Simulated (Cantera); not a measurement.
Input: 1 mol C₂F₆, 0.089 mol CH₄, at 2100 °C and 0.00250 bar.

Cantera equilibrium calculation (NASA polynomials, part measured and part estimated; ideal gas, pure solids and liquids). Candidate condensed phases: C, C₆H₆, C₇H₈, C₈H₁₈; 95 gas species. The feed counts by its element totals alone. Gases not in the tables: C₂F₆ and larger saturated fluorocarbons. The numbers say what is thermodynamically allowed, not how fast it happens.

Base state: F 0.619, CF₂ 0.278, HF 0.0777, CF 0.0134, CF₄ 0.00874, CF₃ 0.00309, C₃ 2.47e-5, C₂F₂ 1.65e-5 (mole fractions); condensed: C(graphite).

Problem. What changes in the equilibrium state with this change: temperature from 2100 °C to 2375 °C?

Solution. 
| species | before | after |
|---|---|---|
| F | 0.619 | 0.821 |
| CF₂ | 0.278 | 0.0719 |
| HF | 0.0777 | 0.0633 |
| CF | 0.0134 | 0.0411 |
| CF₄ | 0.00874 | 3.38e-5 |
| C₂ | 2.22e-6 | 0.000165 |
| C₃ | 2.47e-5 | 0.00174 |
| C | 1.06e-5 | 0.000454 |
| C(graphite), mol | 0.701 | 1.42 |

Problem. What changes in the equilibrium state with this change: CH₄ from 0.089 to 0.0077 mol?

Solution. 
| species | before | after |
|---|---|---|
| F | 0.619 | 0.654 |
| CF₂ | 0.278 | 0.310 |
| CF | 0.0134 | 0.0141 |
| HF | 0.0777 | 0.00693 |
| CF₄ | 0.00874 | 0.0109 |
| H | 1.44e-5 | 1.22e-6 |
| CF₃ | 0.00309 | 0.00364 |
| C₂F₂ | 1.65e-5 | 1.84e-5 |
| C | 1.06e-5 | 1.06e-5 |
| C₃ | 2.47e-5 | 2.47e-5 |
| C(graphite), mol | 0.701 | 0.502 |
